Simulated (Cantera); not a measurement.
## Reactions in the system N-O-V

Cantera with NASA thermochemical tables; ideal gases at 1 bar, condensed phases pure. Values are per mole of reaction as written; species without (g) are pure solids or liquids, kept so even where they would boil at 1 bar. VN, VO: taken at fixed stoichiometry.

4 VN + 3 O2(g) → 4 VO + 2 N2O(g)

| T (K) | ΔH° (kJ) | ΔS° (J/K) | ΔG° (kJ) | log10 K |
|---|---|---|---|---|
| 825 | -683.6 | -146.2 | -562.9 | 35.64 |
| 900 | -681.4 | -143.7 | -552.1 | 32.04 |
| 975 | -679.0 | -141.2 | -541.4 | 29.00 |
| 1050 | -676.5 | -138.7 | -530.9 | 26.41 |
| 1125 | -673.9 | -136.3 | -520.6 | 24.17 |
| 1200 | -671.1 | -133.9 | -510.4 | 22.22 |
| 1275 | -668.1 | -131.5 | -500.5 | 20.50 |
| 1350 | -665.1 | -129.1 | -490.7 | 18.99 |

V2O3 → O(g) + 2 VO

| T (K) | ΔH° (kJ) | ΔS° (J/K) | ΔG° (kJ) | log10 K |
|---|---|---|---|---|
| 825 | 605.6 | 143.7 | 487.0 | -30.84 |
| 900 | 605.8 | 143.9 | 476.3 | -27.64 |
| 975 | 606.1 | 144.2 | 465.4 | -24.94 |
| 1050 | 606.4 | 144.5 | 454.6 | -22.62 |
| 1125 | 606.7 | 144.8 | 443.8 | -20.60 |
| 1200 | 607.0 | 145.1 | 432.9 | -18.84 |
| 1275 | 607.4 | 145.4 | 422.0 | -17.29 |
| 1350 | 607.7 | 145.7 | 411.1 | -15.91 |

2 VN + 10 NO(g) → 6 N2O(g) + V2O4

```csv
T (K),ΔH° (kJ),ΔS° (J/K),ΔG° (kJ),log10 K
825,-1395.7,-715.7,-805.3,50.99
900,-1392.6,-712.0,-751.8,43.63
975,-1389.3,-708.5,-698.5,37.42
1050,-1385.9,-705.2,-645.5,32.11
1125,-1382.5,-702.0,-592.7,27.52
1200,-1379.0,-699.0,-540.2,23.51
1275,-1375.4,-696.1,-487.9,19.99
1350,-1371.8,-693.3,-435.7,16.86
```

V2O5 → V2O4 + O(g)

```csv
T (K),ΔH° (kJ),ΔS° (J/K),ΔG° (kJ),log10 K,condensed phases
825,382.9,163.7,247.8,-15.69,"V2O5(s), V2O4(s)"
900,382.8,163.6,235.5,-13.67,"V2O5(s), V2O4(s)"
975,317.9,94.8,225.5,-12.08,"V2O5(l), V2O4(s)"
1050,317.2,94.1,218.4,-10.86,"V2O5(l), V2O4(s)"
1125,316.7,93.6,211.3,-9.81,"V2O5(l), V2O4(s)"
1200,316.2,93.3,204.3,-8.89,"V2O5(l), V2O4(s)"
1275,316.0,93.0,197.3,-8.08,"V2O5(l), V2O4(s)"
1350,315.8,92.9,190.4,-7.37,"V2O5(l), V2O4(s)"
```
